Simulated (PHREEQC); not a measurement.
Model water analysis in mg/kgw, 25 °C, pH 6.24, pe 11.9:

| constituent | mg/kgw |
|---|---|
| Na | 452 |
| K | 76.2 |
| Ca | 599 |
| Mg | 256 |
| Cl | 1570 |
| S(6) as SO4 | 860 |
| Alkalinity as HCO3 | 596 |
| N(5) as NO3 | 3.3 |
| Sr | 13.8 |

Valence states are taken as typed.

Model: ion-association model, wateq4f.dat, run in PHREEQC.

### Question
Give the saturation index SI = log(IAP/K) of Magnesite (MgCO3), Halite (NaCl), before anything precipitates. Which could form?

### Answer
Magnesite -0.67; Halite -4.86. All of them are undersaturated. (pH 6.24.)

A positive SI says that a solid can form, not how fast.
